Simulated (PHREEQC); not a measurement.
PHREEQC input (ion-association model, phreeqc.dat):

```
SOLUTION_MASTER_SPECIES
  Tma  Tma+  0  Tma  74.145  # tetramethylammonium, taken as a free cation
SOLUTION_SPECIES
  Tma+ = Tma+
    -log_k 0
    -gamma 4.0 0
SOLUTION 1
  temp 40
  units mmol/kgw
  pH 7 charge
  F 31.14
  Tma 0.14
  Si 0.61
  Cl 4
END
```

Output (species under 1e-12 mol/kgw left out):

```
Initial solution 1.

-----------------------------Solution composition------------------------------

	Elements           Molality       Moles

	Cl                4.000e-03   4.000e-03
	F                 3.114e-02   3.114e-02
	Si                6.100e-04   6.100e-04
	Tma               1.400e-04   1.400e-04

----------------------------Description of solution----------------------------

                                       pH  =   2.170      Charge balance
                                       pe  =   4.000
    Specific Conductance (µS/cm,  40°C)  = 3817
                        Density (g/cm³)  =   0.99258
                               Volume (L)  =   1.00828
                        Activity of water  =   0.999
                 Ionic strength (mol/kgw)  =   8.111e-03
                       Mass of water (kg)  =   1.000e+00
                 Total alkalinity (eq/kg)  =  -3.500e-02
                       Temperature (°C)  =  40.00
                  Electrical balance (eq)  =  -4.029e-12
 Percent error, 100*(Cat-|An|)/(Cat+|An|)  =  -0.00
                               Iterations  =   8
                                  Total H  = 1.110450e+02
                                  Total O  = 5.550622e+01

----------------------------Distribution of species----------------------------

                                               Log       Log       Log    mole V
   Species          Molality    Activity  Molality  Activity     Gamma  cm³/mol

   H+              7.361e-03   6.756e-03    -2.133    -2.170    -0.037      0.00
   OH-             4.779e-12   4.331e-12   -11.321   -11.363    -0.043     -3.72
   H2O             5.551e+01   9.993e-01     1.744    -0.000     0.000     18.16
Cl            4.000e-03
   Cl-             4.000e-03   3.627e-03    -2.398    -2.440    -0.042     18.35
F             3.114e-02
   HF              2.498e-02   2.503e-02    -1.602    -1.602     0.001     13.06
   F-              2.064e-03   1.871e-03    -2.685    -2.728    -0.043     -1.27
   SiF6-2          6.100e-04   4.178e-04    -3.215    -3.379    -0.164     43.34
   HF2-            2.165e-04   1.965e-04    -3.665    -3.707    -0.042     22.57
Si            6.100e-04
   SiF6-2          6.100e-04   4.178e-04    -3.215    -3.379    -0.164     43.34
   H4SiO4          1.146e-08   1.148e-08    -7.941    -7.940     0.001     51.03
Tma           1.400e-04
   Tma+            1.400e-04   1.270e-04    -3.854    -3.896    -0.042     (0)

------------------------------Saturation indices-------------------------------

  Phase               SI** log IAP   log K(313 K,   1 atm)

  Chalcedony       -4.55     -7.94   -3.39  SiO2
  H2(g)           -12.42    -15.55   -3.13  H2
  H2O(g)           -1.14     -0.00    1.14  H2O
  O2(g)           -53.68    -56.67   -2.98  O2
  Quartz           -4.17     -7.94   -3.77  SiO2
  SiO2(a)          -5.35     -7.94   -2.59  SiO2

**For a gas, SI = log10(fugacity). Fugacity = pressure * phi / 1 atm.
  For ideal gases, phi = 1.
```

This is a speciation only: nothing precipitates in the calculation. Species that the database lacks are ignored. (CH3)4N+ isn't in the database: it is added as a free cation with an ion size of 4 Å. At this temperature some constants are extrapolated from 25 °C, and those without enthalpy data are left unchanged. SiF6-2 is the database's only silicon fluoride. Rows of some solids may be left out of the saturation table. The pe isn't typed and stays at its default of 4, so the indices of metals, sulfur and redox gases mean little. The printed conductance leaves out ions that have no diffusion coefficient in the database. Solids whose constants lack an enthalpy keep their 25 °C log K in the table.
